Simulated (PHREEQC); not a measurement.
Part of a PHREEQC output (ion-association model, wateq4f.dat) (species under 1e-09 mol/kgw left out):

```
Initial solution 1.

-----------------------------Solution composition------------------------------

	Elements           Molality       Moles

	Cl                2.700e-02   2.700e-02
	Na                2.700e-02   2.700e-02
	Se(4)             8.300e-02   8.300e-02

----------------------------Description of solution----------------------------

                                       pH  =   1.943      Charge balance
                                       pe  =   4.000
                        Activity of water  =   0.997
                 Ionic strength (mol/kgw)  =   4.036e-02
                       Mass of water (kg)  =   1.000e+00
                 Total alkalinity (eq/kg)  =  -1.660e-01
                       Temperature (°C)  =  65.00
                  Electrical balance (eq)  =  -1.040e-10
 Percent error, 100*(Cat-|An|)/(Cat+|An|)  =  -0.00
                               Iterations  =   7
                                  Total H  = 1.111784e+02
                                  Total O  = 5.575522e+01

----------------------------Distribution of species----------------------------

                                               Log       Log       Log    mole V
   Species          Molality    Activity  Molality  Activity     Gamma  cm³/mol

   H+              1.336e-02   1.140e-02    -1.874    -1.943    -0.069      0.00
   H2O             5.551e+01   9.974e-01     1.744    -0.001     0.000     18.37
Cl            2.700e-02
   Cl-             2.700e-02   2.199e-02    -1.569    -1.658    -0.089     (0)
Na            2.700e-02
   Na+             2.700e-02   2.224e-02    -1.569    -1.653    -0.084     (0)
Se(4)         8.300e-02
   H2SeO3          6.964e-02   7.029e-02    -1.157    -1.153     0.004     (0)
   HSeO3-          1.336e-02   1.097e-02    -1.874    -1.960    -0.086     (0)
   SeO3-2          6.698e-09   3.044e-09    -8.174    -8.517    -0.343     (0)

------------------------------Saturation indices-------------------------------

  Phase               SI** log IAP   log K(338 K,   1 atm)

  H2(g)           -11.89    -15.19   -3.30  H2
  H2O(g)           -0.60     -0.00    0.60  H2O
  Halite           -4.97     -3.31    1.66  NaCl
  O2(g)           -47.54    -50.62   -3.08  O2
  SeO2             -4.02    -12.40   -8.38  SeO2

**For a gas, SI = log10(fugacity). Fugacity = pressure * phi / 1 atm.
  For ideal gases, phi = 1.
```

Task: What share of the Se does its main species hold, and what mean charge does dissolved Se carry?

Result: H2SeO3 holds 84 % of the Se; over all its species the charge per Se is -0.16.

Precipitation was switched off in this run. Constants without temperature data keep their 25 °C values here. Rows of some solids may be left out of the saturation table. The pe isn't typed and stays at its default of 4, so the indices of metals, sulfur and redox gases mean little. Solids whose constants lack an enthalpy keep their 25 °C log K in the table.
